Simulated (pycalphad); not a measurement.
All values are pycalphad results on the COST 507 light-alloy database (1999) (1 atm), not direct measurements. The database dates from 1999; later assessments differ in places, in temperatures and in the compounds included. Phase fractions are per mole of atoms.

Give the equilibrium state of Al-0.2654N (wt.%) at 850 K.


```
T = 850.00 K, P = 101325 Pa, N = 1 mol of atoms
G = -34409 J/mol, H = 13725 J/mol, S = 56.63 J/(mol K)  (SER reference)
chemical potentials (J/mol): Al -32970, N -315036
phase             fraction      x(Al)       x(N)
FCC_A1              0.9898     1.0000      1e-14
ALN                 0.0102     0.5000     0.5000
```

Give the equilibrium state of Al-0.2654N (wt.%) at 1010 K.


```
T = 1010.00 K, P = 101325 Pa, N = 1 mol of atoms
G = -44801 J/mol, H = 29493 J/mol, S = 73.56 J/(mol K)  (SER reference)
chemical potentials (J/mol): Al -43415, N -315273
phase             fraction      x(Al)       x(N)
LIQUID              0.9904     0.9997   0.000305
ALN                 0.0096     0.5000     0.5000
```

Database names, with the compositions (at.%) that they take in these runs: ALN: Al 50 N 50. FCC_A1 is fcc.
